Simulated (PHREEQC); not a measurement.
PHREEQC input (ion-association model, wateq4f.dat):

```
SOLUTION_SPECIES
  PO4-3 + 3H+ = H3PO4  # constants of phreeqc.dat
    -log_k 21.721
    -delta_h -10.1 kJ
SOLUTION 1
  temp 25
  units mol/kgw
  pH 7 charge
  P 0.078
  Cl 0.0012
END
```

Output (species under 1e-10 mol/kgw left out):

```
Initial solution 1.

-----------------------------Solution composition------------------------------

	Elements           Molality       Moles

	Cl                1.200e-03   1.200e-03
	P                 7.800e-02   7.800e-02

----------------------------Description of solution----------------------------

                                       pH  =   1.692      Charge balance
                                       pe  =   4.000
                        Activity of water  =   0.998
                 Ionic strength (mol/kgw)  =   2.296e-02
                       Mass of water (kg)  =   1.000e+00
                 Total alkalinity (eq/kg)  =  -7.920e-02
                       Temperature (°C)  =  25.00
                  Electrical balance (eq)  =  -2.512e-13
 Percent error, 100*(Cat-|An|)/(Cat+|An|)  =  -0.00
                               Iterations  =   9
                                  Total H  = 1.112476e+02
                                  Total O  = 5.581822e+01

----------------------------Distribution of species----------------------------

                                               Log       Log       Log    mole V
   Species          Molality    Activity  Molality  Activity     Gamma  cm³/mol

   H+              2.296e-02   2.030e-02    -1.639    -1.692    -0.053      0.00
   H2O             5.551e+01   9.983e-01     1.744    -0.001     0.000     18.07
Cl            1.200e-03
   Cl-             1.200e-03   1.032e-03    -2.921    -2.986    -0.065     (0)
P             7.800e-02
   H3PO4           5.624e-02   5.654e-02    -1.250    -1.248     0.002     (0)
   H2PO4-          2.176e-02   1.891e-02    -1.662    -1.723    -0.061     (0)
   HPO4-2          1.023e-07   5.783e-08    -6.990    -7.238    -0.248     (0)

------------------------------Saturation indices-------------------------------

  Phase               SI** log IAP   log K(298 K,   1 atm)

  H2(g)           -11.38    -14.53   -3.15  H2
  H2O(g)           -1.51     -0.00    1.51  H2O
  O2(g)           -60.42    -63.31   -2.89  O2

**For a gas, SI = log10(fugacity). Fugacity = pressure * phi / 1 atm.
  For ideal gases, phi = 1.
```

This is a speciation only: nothing precipitates in the calculation. H3PO4, which wateq4f.dat lacks, is added to it with the constant of phreeqc.dat. Rows of some solids may be left out of the saturation table. The pe isn't typed and stays at its default of 4, so the indices of metals, sulfur and redox gases mean little.
